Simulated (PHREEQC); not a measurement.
Part of a PHREEQC output (ion-association model, phreeqc.dat) (species under 1e-09 mol/kgw left out):

```
Initial solution 1.

-----------------------------Solution composition------------------------------

	Elements           Molality       Moles

	B                 9.700e-05   9.700e-05
	K                 4.200e-04   4.200e-04
	N(5)              1.450e+00   1.450e+00
	S(6)              2.100e-04   2.100e-04

----------------------------Description of solution----------------------------

                                       pH  =  -0.027      Charge balance
                                       pe  =   4.000
    Specific Conductance (µS/cm,  25°C)  = 354282
                        Density (g/cm³)  =   1.04189
                               Volume (L)  =   1.04753
                        Activity of water  =   0.951
                 Ionic strength (mol/kgw)  =   1.450e+00
                       Mass of water (kg)  =   1.000e+00
                 Total alkalinity (eq/kg)  =  -1.450e+00
                       Temperature (°C)  =  25.00
                  Electrical balance (eq)  =   2.696e-09
 Percent error, 100*(Cat-|An|)/(Cat+|An|)  =   0.00
                               Iterations  =  10
                                  Total H  = 1.124627e+02
                                  Total O  = 5.985735e+01

----------------------------Distribution of species----------------------------

                                               Log       Log       Log    mole V
   Species          Molality    Activity  Molality  Activity     Gamma  cm³/mol

   H+              1.450e+00   1.063e+00     0.161     0.027    -0.135      0.00
   H2O             5.551e+01   9.507e-01     1.744    -0.022     0.000     18.07
B             9.700e-05
   H3BO3           9.700e-05   1.355e-04    -4.013    -3.868     0.145     39.23
K             4.200e-04
   K+              4.200e-04   2.440e-04    -3.377    -3.613    -0.236     10.07
   KSO4-           4.506e-09   2.870e-09    -8.346    -8.542    -0.196     35.21
N(5)          1.450e+00
   NO3-            1.450e+00   7.594e-01     0.161    -0.120    -0.281     30.72
S(6)          2.100e-04
   HSO4-           1.972e-04   1.731e-04    -3.705    -3.762    -0.057     41.26
   SO4-2           1.279e-05   1.674e-06    -4.893    -5.776    -0.883     18.94
   KSO4-           4.506e-09   2.870e-09    -8.346    -8.542    -0.196     35.21

------------------------------Saturation indices-------------------------------

  Phase               SI** log IAP   log K(298 K,   1 atm)

  H2(g)            -8.00    -11.10   -3.10  H2
  H2O(g)           -1.52     -0.02    1.50  H2O
  O2(g)           -67.34    -70.23   -2.89  O2

**For a gas, SI = log10(fugacity). Fugacity = pressure * phi / 1 atm.
  For ideal gases, phi = 1.
```

Q: What share of the S does its main species hold, and what mean charge does dissolved S carry?

A: HSO4- holds 94 % of the S; over all its species the charge per S is -1.06.

This is a speciation only: nothing precipitates in the calculation. Ionic strength above about 0.7 mol/kgw puts this run outside the model's range. Rows of some solids may be left out of the saturation table. The pe isn't typed and stays at its default of 4, so the indices of metals, sulfur and redox gases mean little.
